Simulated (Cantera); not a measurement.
An isothermal, constant-pressure homogeneous reactor starts with CH₄ : CO₂ : N₂ = 1 : 0.55 : 0.037 (molar parts), at 1600 K and 13.0 bar.

Cantera simulation using GRI-Mech 3.0 (53 species, 325 reactions); the numbers are that mechanism's predictions, not measurements. GRI-Mech 3.0 stops at C3 and has no aromatics, soot or wall deposition, so with more carbon than oxygen in the feed, carbon stays in small species such as C2H2 where larger ones or solid carbon would form. The pressure lies above the range GRI-Mech 3.0 was tuned for (to about 10 atm).

x: mole fraction; the columns are a selection and need not sum to one.

```json
[
 {"t (s)": "0.000300", "x CH₄": "0.619", "x CO₂": "0.346", "x H₂": "0.00699", "x CH₂CO": "3.60e-9", "x H₂O": "8.36e-5", "x O₂": "<1e-12", "x H": "3.00e-7"},
 {"t (s)": "0.000866", "x CH₄": "0.592", "x CO₂": "0.341", "x H₂": "?", "x CH₂CO": "?", "x H₂O": "?", "x O₂": "<1e-12", "x H": "?"},
 {"t (s)": "0.00250", "x CH₄": "?", "x CO₂": "0.324", "x H₂": "?", "x CH₂CO": "?", "x H₂O": "?", "x O₂": "<1e-12", "x H": "?"},
 {"t (s)": "0.00721", "x CH₄": "0.401", "x CO₂": "0.278", "x H₂": "0.177", "x CH₂CO": "4.79e-6", "x H₂O": "0.0240", "x O₂": "<1e-12", "x H": "4.05e-6"},
 {"t (s)": "0.0208", "x CH₄": "0.256", "x CO₂": "0.183", "x H₂": "0.241", "x CH₂CO": "1.87e-5", "x H₂O": "0.0893", "x O₂": "<1e-12", "x H": "6.12e-6"},
 {"t (s)": "0.0600", "x CH₄": "0.167", "x CO₂": "0.0737", "x H₂": "0.240", "x CH₂CO": "4.07e-5", "x H₂O": "0.169", "x O₂": "<1e-12", "x H": "7.28e-6"},
 {"t (s)": "0.173", "x CH₄": "0.159", "x CO₂": "0.0486", "x H₂": "0.259", "x CH₂CO": "3.33e-5", "x H₂O": "0.157", "x O₂": "<1e-12", "x H": "7.76e-6"},
 {"t (s)": "0.500", "x CH₄": "0.163", "x CO₂": "0.0360", "x H₂": "0.299", "x CH₂CO": "1.89e-5", "x H₂O": "0.112", "x O₂": "<1e-12", "x H": "8.31e-6"},
 {"t (s)": "1.44", "x CH₄": "0.158", "x CO₂": "0.0205", "x H₂": "0.352", "x CH₂CO": "9.88e-6", "x H₂O": "0.0638", "x O₂": "<1e-12", "x H": "9.00e-6"},
 {"t (s)": "4.16", "x CH₄": "0.143", "x CO₂": "0.00822", "x H₂": "0.403", "x CH₂CO": "6.10e-6", "x H₂O": "0.0265", "x O₂": "<1e-12", "x H": "9.63e-6"},
 {"t (s)": "12.0", "x CH₄": "0.130", "x CO₂": "0.00169", "x H₂": "0.436", "x CH₂CO": "4.74e-6", "x H₂O": "0.00561", "x O₂": "<1e-12", "x H": "1.00e-5"},
 {"t (s)": "34.7", "x CH₄": "0.126", "x CO₂": "6.44e-5", "x H₂": "0.445", "x CH₂CO": "4.44e-6", "x H₂O": "0.000216", "x O₂": "<1e-12", "x H": "1.01e-5"},
 {"t (s)": "100", "x CH₄": "0.126", "x CO₂": "1.90e-5", "x H₂": "0.445", "x CH₂CO": "4.43e-6", "x H₂O": "6.39e-5", "x O₂": "<1e-12", "x H": "1.01e-5"}
]
```

Q: Fill in the missing entries.

A: 
- 0.000866, x H₂: 0.0273
- 0.000866, x CH₂CO: 5.97e-8
- 0.000866, x H₂O: 0.000605
- 0.000866, x H: 8.74e-7
- 0.00250, x CH₄: 0.523
- 0.00250, x H₂: 0.0845
- 0.00250, x CH₂CO: 7.38e-7
- 0.00250, x H₂O: 0.00436
- 0.00250, x H: 2.13e-6
